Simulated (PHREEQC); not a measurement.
Dissolve 0.2 mol H2SO4, 0.027 mol ZnSO4 and 6.3e-05 mol MgCl2 per kg of water at 25 °C. Closed to the air; pH follows from the charge balance.

Equilibrium calculation in PHREEQC: ion-association model, wateq4f.dat.

Each row changes one thing in this solution. No solid was allowed to form.

```
case                                  pH  ionic strength (mol/kgw)  HSO4- (mol/kgw)  SO4-2 (mol/kgw)  Mg+2 (mol/kgw)  MgSO4 (mol/kgw)  SI of Epsomite (MgSO4:7H2O)  SI of Brucite (Mg(OH)2)
----------------------------------  ----  ------------------------  ---------------  ---------------  --------------  ---------------  ---------------------------  -----------------------
as made                             0.77                     0.300            0.184           0.0311         4.09e-5          2.21e-5                        -4.88                   -20.19
ZnSO4 from 0.027 to 0.135 mol/kgw   0.85                     0.484            0.214           0.0498         3.84e-5          2.46e-5                        -4.82                   -20.10
ZnSO4 from 0.027 to 0.0027 mol/kgw  0.75                     0.258            0.174           0.0270         4.16e-5          2.14e-5                        -4.90                   -20.22
diluted 5-fold with water           1.37                    0.0747           0.0293           0.0138         8.02e-6          4.58e-6                        -5.57                   -19.55
temperature from 25 to 80 °C        0.84                     0.267            0.211           0.0109         4.16e-5          2.14e-5                        -5.74                   -17.01
temperature from 25 to 20 °C        0.77                     0.304            0.181           0.0335         4.16e-5          2.14e-5                        -4.80                   -20.53
temperature from 25 to 15 °C        0.76                     0.309            0.178           0.0358         4.25e-5          2.06e-5                        -4.72                   -20.89
ZnSO4 left out                      0.75                     0.253            0.173           0.0266         4.17e-5          2.14e-5                        -4.90                   -20.22
H2SO4 left out                      5.65                    0.0625          1.68e-6           0.0143         3.80e-5          2.50e-5                        -4.83                   -10.30
```

Species that the database lacks are ignored. Away from 25 °C the constants follow the database's enthalpies or fits; those with neither stay at their 25 °C values.
